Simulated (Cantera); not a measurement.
Feed: 1 mol SiC, 0.0014 mol H2O, 1.1 mol N2.

Cantera equilibrium calculation (NASA polynomials, part measured and part estimated; ideal gas, pure solids and liquids). Candidate condensed phases: C, C6H6, C7H8, C8H18, H2O, Si, SiC, SiO2, Si2N2O, Si3N4; 151 gas species. N2 is the only nitrogen source here; it is nearly inert below about 1500 K, so the nitride shown seldom forms there in practice. Mutual solubility and eutectic melting of coexisting phases are not modelled. Equilibrium is a limit: real reactors are often held back by kinetics, nucleation or transport.

Problem. What condenses at these points (T in K, P in Pa): (1273, 0.75); (1398, 0.10); (1348, 320); (1298, 0.75); (1398, 18000); (1148, 0.75); (1198, 320)?

Solution. 
```json
[
 {"T (K)": "1273", "P in Pa": "0.75", "condensed phases": "SiC + Si2N2O", "Si condensed (%)": "100.0"},
 {"T (K)": "1398", "P in Pa": "0.10", "condensed phases": "SiC", "Si condensed (%)": "99.9"},
 {"T (K)": "1348", "P in Pa": "320", "condensed phases": "C + SiC + Si2N2O", "Si condensed (%)": "100.0"},
 {"T (K)": "1298", "P in Pa": "0.75", "condensed phases": "SiC + Si2N2O", "Si condensed (%)": "100.0"},
 {"T (K)": "1398", "P in Pa": "18000", "condensed phases": "C + Si2N2O + Si3N4", "Si condensed (%)": "100.0"},
 {"T (K)": "1148", "P in Pa": "0.75", "condensed phases": "SiC + Si2N2O", "Si condensed (%)": "100.0"},
 {"T (K)": "1198", "P in Pa": "320", "condensed phases": "C + Si2N2O + Si3N4", "Si condensed (%)": "100.0"}
]
```
